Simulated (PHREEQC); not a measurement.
Solution A (0.25 mol/kgw HF, 0.0079 mol/kgw NH4F, 4.9e-06 mol/kgw H4SiO4 and 0.12 mol/kgw H3PO4) is mixed with solution B (0.0028 mol KH2PO4 and 0.00042 mol Na2CO3 per kg of water) at 25 °C; shares are by mass of water, 1 kg in all. O2 is buffered at 0.21 atm. CO2 from the air is kept out. Solids allowed: SiO2(a), Nahcolite, Natron. Others were left out.

Equilibrium calculation in PHREEQC: ion-association model, wateq4f.dat.

```csv
share of solution B,pH,CO2 (mol/kgw),H3PO4 (mol/kgw),HCO3- (mol/kgw),HF (mol/kgw),H2F2 (mol/kgw)
0,1.60,0,0.0905,0,0.142,0.0531
0.1,1.63,4.20e-5,0.0806,9.40e-10,0.132,0.0456
0.2,…,8.40e-5,0.0707,2.00e-9,0.121,0.0384
0.3,1.69,0.000126,…,3.22e-9,0.110,0.0315
0.4,1.73,0.000168,0.0513,4.66e-9,…,0.0250
0.5,1.77,0.000210,…,6.43e-9,0.0847,0.0188
0.6,1.83,0.000252,…,8.74e-9,0.0710,0.0132
0.7,1.91,0.000294,0.0233,…,0.0560,0.00820
0.8,2.02,…,0.0146,1.75e-8,…,0.00406
0.9,2.21,0.000378,0.00649,3.06e-8,0.0206,0.00111
1,6.53,0.000160,8.95e-8,0.000260,0,0
```

### Question
Fill in the missing entries.

### Answer

- 0.2, pH: 1.66
- 0.3, H3PO4 (mol/kgw): 0.0610
- 0.4, HF (mol/kgw): 0.0976
- 0.5, H3PO4 (mol/kgw): 0.0418
- 0.6, H3PO4 (mol/kgw): 0.0324
- 0.7, HCO3- (mol/kgw): 1.20e-8
- 0.8, CO2 (mol/kgw): 0.000336
- 0.8, HF (mol/kgw): 0.0394

Complexes and solids missing from the database can't appear. wateq4f.dat counts part of the HF as a dimer, H2F2, which phreeqc.dat doesn't know; its constant is uncertain. H3PO4, which wateq4f.dat lacks, is added to it with the constant of phreeqc.dat. SiF6-2 is the database's only silicon fluoride.
